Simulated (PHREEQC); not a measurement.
0.12 mol of Quartz (SiO2) reacts with 1 kg of water at 60 °C by the database's rate law, with 0.44 m² per mol, salt factor 1. O2 is buffered at 0.21 atm. CO2 from the air is kept out. Precipitation was switched off in this run.

Equilibrium calculation in PHREEQC: ion-association model, phreeqc.dat.

| time (s) | dissolved Si (mol/kgw) | SI of Quartz |
|---|---|---|
| 1250000 | 6.08e-8 | -3.70 |
| 3750000 | 1.82e-7 | -3.22 |
| 6250000 | 3.04e-7 | -3.00 |
| 8750000 | 4.25e-7 | -2.85 |
| 1.12e7 | 5.46e-7 | -2.74 |
| 1.25e7 | 6.07e-7 | -2.70 |
| 1.50e7 | 7.28e-7 | -2.62 |
| 1.75e7 | 8.50e-7 | -2.55 |
| 2.00e7 | 9.71e-7 | -2.49 |

Complexes and solids missing from the database can't appear. Away from 25 °C the constants follow the database's enthalpies or fits; those with neither stay at their 25 °C values.
